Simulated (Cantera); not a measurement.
Feed: 1 mol SiC, a varied amount of CO2, 4.6 mol H2, held at 7.50 Torr.

Cantera equilibrium calculation (NASA polynomials, part measured and part estimated; ideal gas, pure solids and liquids). Candidate condensed phases: C, C6H6, C7H8, C8H18, H2O, Si, SiC, SiO2; 123 gas species. Mutual solubility and eutectic melting of coexisting phases are not modelled. The tables hold silica as quartz up to 1696 K and as liquid above; real silica turns to tridymite and cristobalite and melts near 1996 K. Equilibrium is a limit: real reactors are often held back by kinetics, nucleation or transport.

What condenses at these points (T in K, n(CO2) in mol): (1200, 0.24); (1875, 3.7); (1950, 1.5); (1800, 0.095); (1875, 0.038); (1200, 1.5); (1725, 3.7); (1425, 1.5)?


```
T (K)  n(CO2) in mol  condensed phases  Si condensed (%)
-----  -------------  ----------------  ----------------
1200            0.24    C + SiC + SiO2             100.0
1875             3.7              SiO2              94.4
1950             1.5               SiC              24.7
1800           0.095               SiC              95.2
1875           0.038               SiC              98.0
1200             1.5          C + SiO2             100.0
1725             3.7              SiO2              99.7
1425             1.5        SiC + SiO2              99.2
```
